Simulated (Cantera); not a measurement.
An adiabatic, constant-pressure homogeneous reactor starts with CH₄ : O₂ : N₂ = 1 : 0.87 : 3.27 (molar parts), equivalence ratio 2.3, at 1798 K and 10.0 bar. Integrator tolerance rtol = 1e-08.

Cantera simulation using GRI-Mech 3.0 (53 species, 325 reactions); the numbers are that mechanism's predictions, not measurements.

**Question.** What does this change do: pressure from 10.0 bar to 4.90 bar?

**Answer.** 
```json
[
 {"quantity": "time of steepest temperature rise", "before": "21.3 µs", "after": "37.1 µs"},
 {"quantity": "temperature at 0.300 s", "before": "2652 K", "after": "2636 K"},
 {"quantity": "equilibrium temperature", "before": "2652 K", "after": "2636 K"},
 {"quantity": "x(CH₄) at 0.300 s", "before": "2.27e-9 (gas-phase equilibrium 2.55e-9)", "after": "5.70e-10 (gas-phase equilibrium 6.40e-10)"},
 {"quantity": "x(O₂) at 0.300 s", "before": "3.66e-6 (gas-phase equilibrium 3.66e-6)", "after": "6.50e-6 (gas-phase equilibrium 6.50e-6)"},
 {"quantity": "x(H₂O₂) at 0.300 s", "before": "6.11e-9 (gas-phase equilibrium 6.11e-9)", "after": "5.50e-9 (gas-phase equilibrium 5.50e-9)"},
 {"quantity": "x(CH₂CO) at 0.300 s", "before": "5.49e-12 (gas-phase equilibrium 6.11e-12)", "after": "1.33e-12 (gas-phase equilibrium 1.48e-12)"},
 {"quantity": "x(C₂H₆) at 0.300 s", "before": "<1e-12 (gas-phase equilibrium <1e-12)", "after": "<1e-12 (gas-phase equilibrium <1e-12)"}
]
```

**Question.** What does this change do: N2 3.27 to 2.2 parts?

**Answer.** 
```json
[
 {"quantity": "time of steepest temperature rise", "before": "21.3 µs", "after": "16.3 µs"},
 {"quantity": "temperature at 0.300 s", "before": "2652 K", "after": "2783 K"},
 {"quantity": "equilibrium temperature", "before": "2652 K", "after": "2783 K"},
 {"quantity": "x(CH₄) at 0.300 s", "before": "2.27e-9 (gas-phase equilibrium 2.55e-9)", "after": "2.47e-9 (gas-phase equilibrium 2.78e-9)"},
 {"quantity": "x(O₂) at 0.300 s", "before": "3.66e-6 (gas-phase equilibrium 3.66e-6)", "after": "1.09e-5 (gas-phase equilibrium 1.09e-5)"},
 {"quantity": "x(H₂O₂) at 0.300 s", "before": "6.11e-9 (gas-phase equilibrium 6.11e-9)", "after": "1.61e-8 (gas-phase equilibrium 1.61e-8)"},
 {"quantity": "x(CH₂CO) at 0.300 s", "before": "5.49e-12 (gas-phase equilibrium 6.11e-12)", "after": "8.29e-12 (gas-phase equilibrium 9.19e-12)"},
 {"quantity": "x(C₂H₆) at 0.300 s", "before": "<1e-12 (gas-phase equilibrium <1e-12)", "after": "<1e-12 (gas-phase equilibrium <1e-12)"}
]
```
